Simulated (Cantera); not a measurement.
Input: 1 mol CHF3, 0.024 mol HCl, 0.084 mol H2, held at 2425 K.

Points: P (Pa) = 1, 10, 100, 1000, 10000, 100000.

Cantera's Mixture.equilibrate('TP', solver="vcs", rtol=1e-11, max_steps=5000) on the NASA tables stopped like this:

```
ERROR: FAILURE its = 5001!

*******************************************************************************
CanteraError thrown by MultiPhase::equilibrate:
VCS solver failed. Return code: -1
*******************************************************************************
```

**Question.** What got this run through?

**Answer.** Several could match; the one computed here: The failure is numerical, not chemical. The same input converged with solver="gibbs", rtol=1e-10, max_steps=50000, and the result passed a check of the equilibrium conditions:
```
log10 of partial pressures in bar; condensed amounts in mol
      P/Pa        HF         F       CF4       CF2         H        CF        C3        CL     C(gr)
         1    -5.467    -5.235   -14.960    -8.180    -6.494    -6.825    -6.827    -7.125    0.7795
        10    -4.408    -4.241   -10.982    -6.191    -6.429    -5.830    -6.827    -6.101    0.9197
       100    -3.383    -3.290    -7.180    -4.290    -6.355    -4.880    -6.827    -5.080    0.8124
      1000    -2.320    -2.512    -4.068    -2.734    -6.069    -4.102    -6.827    -4.018    0.4929
     1e+04    -1.230    -2.002    -2.026    -1.713    -5.490    -3.591    -6.827    -2.934    0.3938
     1e+05    -0.174    -1.671    -0.704    -1.052    -4.765    -3.261    -6.827    -1.910    0.4733
```

The gas is ideal and each condensed phase is pure. The tables' values for C2F4 are old estimates; treat these amounts as uncertain. Gases not in the tables: C2F6 and larger saturated fluorocarbons.
